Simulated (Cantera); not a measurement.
Cantera with NASA thermochemical tables; ideal gases at 1 bar, condensed phases pure. Values are per mole of reaction as written; species without (g) are pure solids or liquids, kept so even where they would boil at 1 bar.

SrF2 → Sr + F2(g)

```
T (K)  ΔH° (kJ)  ΔS° (J/K)  ΔG° (kJ)  log10 K
-----  --------  ---------  --------  -------
598           …          …         …        …
648           …          …         …        …
698           …          …         …        …
748      1211.3      163.0    1089.3   -76.07
798      1210.6      162.2    1081.2   -70.77
848      1210.8      162.4    1073.1   -66.10
898      1210.0      161.5    1065.0   -61.95
```

### Question
What belongs in the gaps?

### Answer

- 598, ΔH° (kJ): 1213.3
- 598, ΔS° (J/K): 166.1
- 598, ΔG° (kJ): 1114.0
- 598, log10 K: -97.31
- 648, ΔH° (kJ): 1212.6
- 648, ΔS° (J/K): 165.0
- 648, ΔG° (kJ): 1105.7
- 648, log10 K: -89.13
- 698, ΔH° (kJ): 1211.9
- 698, ΔS° (J/K): 163.9
- 698, ΔG° (kJ): 1097.5
- 698, log10 K: -82.13
